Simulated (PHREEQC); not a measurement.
Part of a PHREEQC output (ion-association model, wateq4f.dat) (species under 1e-09 mol/kgw left out):

```
Initial solution 1.

-----------------------------Solution composition------------------------------

	Elements           Molality       Moles

	C(4)              1.934e-02   1.934e-02  Equilibrium with CO2(g)
	Cl                5.220e-02   5.220e-02
	K                 3.800e-03   3.800e-03
	Li                5.200e-02   5.200e-02
	Mg                1.020e-04   1.020e-04
	S(6)              1.900e-03   1.900e-03

----------------------------Description of solution----------------------------

                                       pH  =   4.018      Charge balance
                                       pe  =   4.000
                        Activity of water  =   0.998
                 Ionic strength (mol/kgw)  =   5.767e-02
                       Mass of water (kg)  =   1.000e+00
                 Total alkalinity (eq/kg)  =  -3.493e-16
                       Total CO2 (mol/kg)  =   1.934e-02
                       Temperature (°C)  =  50.00
                  Electrical balance (eq)  =   1.542e-15
 Percent error, 100*(Cat-|An|)/(Cat+|An|)  =   0.00
                               Iterations  =  12
                                  Total H  = 1.110127e+02
                                  Total O  = 5.555262e+01

----------------------------Distribution of species----------------------------

                                               Log       Log       Log    mole V
   Species          Molality    Activity  Molality  Activity     Gamma  cm³/mol

   H+              1.139e-04   9.591e-05    -3.943    -4.018    -0.075      0.00
   H2O             5.551e+01   9.978e-01     1.744    -0.001     0.000     18.23
C(4)          1.934e-02
   CO2             1.921e-02   1.946e-02    -1.717    -1.711     0.006     (0)
   HCO3-           1.289e-04   1.049e-04    -3.890    -3.979    -0.090     (0)
   MgHCO3+         7.364e-08   5.886e-08    -7.133    -7.230    -0.097     (0)
Cl            5.220e-02
   Cl-             5.220e-02   4.152e-02    -1.282    -1.382    -0.099     (0)
K             3.800e-03
   K+              3.772e-03   3.000e-03    -2.423    -2.523    -0.099     (0)
   KSO4-           2.783e-05   2.264e-05    -4.555    -4.645    -0.090     (0)
Li            5.200e-02
   Li+             5.184e-02   4.245e-02    -1.285    -1.372    -0.087     (0)
   LiSO4-          1.644e-04   1.331e-04    -3.784    -3.876    -0.092     (0)
Mg            1.020e-04
   Mg+2            8.973e-05   4.053e-05    -4.047    -4.392    -0.345     (0)
   MgSO4           1.219e-05   1.236e-05    -4.914    -4.908     0.006     (0)
   MgHCO3+         7.364e-08   5.886e-08    -7.133    -7.230    -0.097     (0)
S(6)          1.900e-03
   SO4-2           1.681e-03   7.181e-04    -2.775    -3.144    -0.369     (0)
   LiSO4-          1.644e-04   1.331e-04    -3.784    -3.876    -0.092     (0)
   KSO4-           2.783e-05   2.264e-05    -4.555    -4.645    -0.090     (0)
   HSO4-           1.509e-05   1.214e-05    -4.821    -4.916    -0.094     (0)
   MgSO4           1.219e-05   1.236e-05    -4.914    -4.908     0.006     (0)

------------------------------Saturation indices-------------------------------

  Phase               SI** log IAP   log K(323 K,   1 atm)

  Brucite         -11.66      3.64   15.30  Mg(OH)2
  CO2(g)            0.00     -1.71   -1.71  CO2
  Epsomite         -5.56     -7.54   -1.98  MgSO4:7H2O
  H2(g)           -16.04    -19.29   -3.25  H2
  H2O(g)           -0.91     -0.00    0.91  H2O
  Magnesite        -6.15    -14.53   -8.38  MgCO3
  O2(g)           -43.34    -46.37   -3.03  O2

**For a gas, SI = log10(fugacity). Fugacity = pressure * phi / 1 atm.
  For ideal gases, phi = 1.
```

Question: What share of the S does its main species hold, and what mean charge does dissolved S carry?

Answer: SO4-2 holds 88 % of the S; over all its species the charge per S is -1.88.

Precipitation was switched off in this run. Constants without temperature data keep their 25 °C values here. Rows of some solids may be left out of the saturation table. The pe isn't typed and stays at its default of 4, so the indices of metals, sulfur and redox gases mean little. Solids whose constants lack an enthalpy keep their 25 °C log K in the table.
